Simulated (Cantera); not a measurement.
## Dilute partial oxidation

An isothermal, constant-pressure homogeneous reactor starts with 2.05 % CH2O, 0.303 % O2, 97.6 % N2, equivalence ratio 6.8, at 1023 K and 1000000 Pa.

Model: GRI-Mech 3.0 (53 species, 325 reactions), integrated in Cantera.

```tsv
t (s)	x CH2O	x O2	x H2O2	x CH4	x H
1.00e-6	0.0205	0.00303	6.24e-11	<1e-12	1.25e-10
8.18e-6	0.0205	0.00303	5.10e-9	<1e-12	2.01e-10
6.69e-5	0.0205	0.00303	3.56e-7	<1e-12	8.59e-10
0.000547	0.0202	0.00290	9.09e-5	1.68e-10	5.74e-8
0.00447	2.87e-8	5.01e-5	2.01e-7	1.28e-5	8.65e-7
0.0366	8.56e-9	3.09e-5	1.01e-8	1.28e-5	1.65e-7
0.299	2.04e-9	2.87e-6	4.90e-10	1.28e-5	7.39e-8
2.45	1.57e-9	1.16e-7	1.99e-12	1.28e-5	6.05e-9
20.0	1.55e-9	1.03e-8	<1e-12	1.28e-5	6.95e-10
```
x: mole fraction; the columns are a selection and need not sum to one.

Equilibrium at this temperature and pressure: CH2O 1.57e-9, O2 <1e-12, H2O2 <1e-12, CH4 6.56e-5, H 1.74e-10 (gas phase only).
